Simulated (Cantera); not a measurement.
A Cantera script and what it prints.

```python
import numpy as np
import cantera as ct

gas_names = [...]  # 123 gases of nasa_gas.yaml made of C, H, O, Si
cond_names = """
    C(gr) C6H6(L) C7H8(L) C8H18(L),n-octa H2O(s) H2O(L) Si(cr) Si(L) SiC(b) SiO2(Lqz) SiO2(hqz) SiO2(L)
""".split()


# ... load() reads the species with a 1 bar reference pressure and builds the phases ...
atoms = {
    'HMDSO': {'Si': 2, 'C': 6, 'H': 18, 'O': 1},
    'O2': {'O': 2},
    'H2': {'H': 2},
}
top_T = {'C(gr)': 4500, 'SiC(b)': 3050}  # K; cautious upper limits of use, not melting points


# ... equilibrate(T, P, feed) seeds the gas with the atoms and calls Mixture.equilibrate('TP', solver="vcs", rtol=1e-11, max_steps=5000) ...
results = []
P = 24  # Pa
for T in [573, 673, 773, 873, 973, 1073, 1173, 1273, 1373, 1473, 1573, 1673, 1773, 1873]:
    for m in [1.9, 2.5, 3.3, 4.3, 5.7, 7.4, 9.7, 13, 17, 22]:
        feed = {'HMDSO': 1, 'O2': m, 'H2': 6.6}  # mol
        mix = equilibrate(T, P, feed)
        results.append((T, P, feed, dict(zip(mix.species_names, mix.species_moles))))

for T, P, feed, n in results:
    print(f"{T:7g} {feed['O2']:10.4g}  " + (" + ".join(c for c in cond_names if n.get(c, 0) > 1e-12) or "gas only"))
```

Output:

```
    573        1.9  C(gr) + SiO2(Lqz)
    573        2.5  C(gr) + SiO2(Lqz)
    573        3.3  C(gr) + SiO2(Lqz)
    573        4.3  C(gr) + SiO2(Lqz)
    573        5.7  C(gr) + SiO2(Lqz)
    573        7.4  C(gr) + SiO2(Lqz)
    573        9.7  SiO2(Lqz)
    573         13  SiO2(Lqz)
    573         17  SiO2(Lqz)
    573         22  SiO2(Lqz)
    673        1.9  C(gr) + SiO2(Lqz)
    673        2.5  C(gr) + SiO2(Lqz)
    673        3.3  C(gr) + SiO2(Lqz)
    673        4.3  C(gr) + SiO2(Lqz)
    673        5.7  C(gr) + SiO2(Lqz)
    673        7.4  SiO2(Lqz)
    673        9.7  SiO2(Lqz)
    673         13  SiO2(Lqz)
    673         17  SiO2(Lqz)
    673         22  SiO2(Lqz)
    773        1.9  C(gr) + SiO2(Lqz)
    773        2.5  C(gr) + SiO2(Lqz)
    773        3.3  C(gr) + SiO2(Lqz)
    773        4.3  C(gr) + SiO2(Lqz)
    773        5.7  SiO2(Lqz)
    773        7.4  SiO2(Lqz)
    773        9.7  SiO2(Lqz)
    773         13  SiO2(Lqz)
    773         17  SiO2(Lqz)
    773         22  SiO2(Lqz)
    873        1.9  C(gr) + SiO2(hqz)
    873        2.5  C(gr) + SiO2(hqz)
    873        3.3  C(gr) + SiO2(hqz)
    873        4.3  C(gr) + SiO2(hqz)
    873        5.7  SiO2(hqz)
    873        7.4  SiO2(hqz)
    873        9.7  SiO2(hqz)
    873         13  SiO2(hqz)
    873         17  SiO2(hqz)
    873         22  SiO2(hqz)
    973        1.9  C(gr) + SiO2(hqz)
    973        2.5  C(gr) + SiO2(hqz)
    973        3.3  C(gr) + SiO2(hqz)
    973        4.3  C(gr) + SiO2(hqz)
    973        5.7  SiO2(hqz)
    973        7.4  SiO2(hqz)
    973        9.7  SiO2(hqz)
    973         13  SiO2(hqz)
    973         17  SiO2(hqz)
    973         22  SiO2(hqz)
   1073        1.9  C(gr) + SiO2(hqz)
   1073        2.5  C(gr) + SiO2(hqz)
   1073        3.3  C(gr) + SiO2(hqz)
   1073        4.3  C(gr) + SiO2(hqz)
   1073        5.7  SiO2(hqz)
   1073        7.4  SiO2(hqz)
   1073        9.7  SiO2(hqz)
   1073         13  SiO2(hqz)
   1073         17  SiO2(hqz)
   1073         22  SiO2(hqz)
   1173        1.9  C(gr) + SiC(b) + SiO2(hqz)
   1173        2.5  C(gr) + SiO2(hqz)
   1173        3.3  C(gr) + SiO2(hqz)
   1173        4.3  C(gr) + SiO2(hqz)
   1173        5.7  SiO2(hqz)
   1173        7.4  SiO2(hqz)
   1173        9.7  SiO2(hqz)
   1173         13  SiO2(hqz)
   1173         17  SiO2(hqz)
   1173         22  SiO2(hqz)
   1273        1.9  SiC(b) + SiO2(hqz)
   1273        2.5  SiC(b) + SiO2(hqz)
   1273        3.3  SiC(b) + SiO2(hqz)
   1273        4.3  SiC(b) + SiO2(hqz)
   1273        5.7  SiO2(hqz)
   1273        7.4  SiO2(hqz)
   1273        9.7  SiO2(hqz)
   1273         13  SiO2(hqz)
   1273         17  SiO2(hqz)
   1273         22  SiO2(hqz)
   1373        1.9  SiC(b)
   1373        2.5  SiC(b) + SiO2(hqz)
   1373        3.3  SiC(b) + SiO2(hqz)
   1373        4.3  SiO2(hqz)
   1373        5.7  SiO2(hqz)
   1373        7.4  SiO2(hqz)
   1373        9.7  SiO2(hqz)
   1373         13  SiO2(hqz)
   1373         17  SiO2(hqz)
   1373         22  SiO2(hqz)
   1473        1.9  SiC(b)
   1473        2.5  SiC(b)
   1473        3.3  SiC(b)
   1473        4.3  SiO2(hqz)
   1473        5.7  SiO2(hqz)
   1473        7.4  SiO2(hqz)
   1473        9.7  SiO2(hqz)
   1473         13  SiO2(hqz)
   1473         17  SiO2(hqz)
   1473         22  SiO2(hqz)
   1573        1.9  SiC(b)
   1573        2.5  SiC(b)
   1573        3.3  SiC(b)
   1573        4.3  SiO2(hqz)
   1573        5.7  SiO2(hqz)
   1573        7.4  SiO2(hqz)
   1573        9.7  SiO2(hqz)
   1573         13  SiO2(hqz)
   1573         17  SiO2(hqz)
   1573         22  SiO2(hqz)
   1673        1.9  SiC(b)
   1673        2.5  SiC(b)
   1673        3.3  SiC(b)
   1673        4.3  SiO2(hqz)
   1673        5.7  SiO2(hqz)
   1673        7.4  SiO2(hqz)
   1673        9.7  SiO2(hqz)
   1673         13  SiO2(hqz)
   1673         17  SiO2(hqz)
   1673         22  SiO2(hqz)
   1773        1.9  SiC(b)
   1773        2.5  SiC(b)
   1773        3.3  SiC(b)
   1773        4.3  SiO2(L)
   1773        5.7  SiO2(L)
   1773        7.4  SiO2(L)
   1773        9.7  SiO2(L)
   1773         13  SiO2(L)
   1773         17  SiO2(L)
   1773         22  SiO2(L)
   1873        1.9  SiC(b)
   1873        2.5  SiC(b)
   1873        3.3  SiC(b)
   1873        4.3  gas only
   1873        5.7  gas only
   1873        7.4  SiO2(L)
   1873        9.7  SiO2(L)
   1873         13  SiO2(L)
   1873         17  SiO2(L)
   1873         22  SiO2(L)
```

Cantera equilibrium calculation (NASA polynomials, part measured and part estimated; ideal gas, pure solids and liquids). The feed counts by its element totals alone. Mutual solubility and eutectic melting of coexisting phases are not modelled. The tables hold silica as quartz up to 1696 K and as liquid above; real silica turns to tridymite and cristobalite and melts near 1996 K.
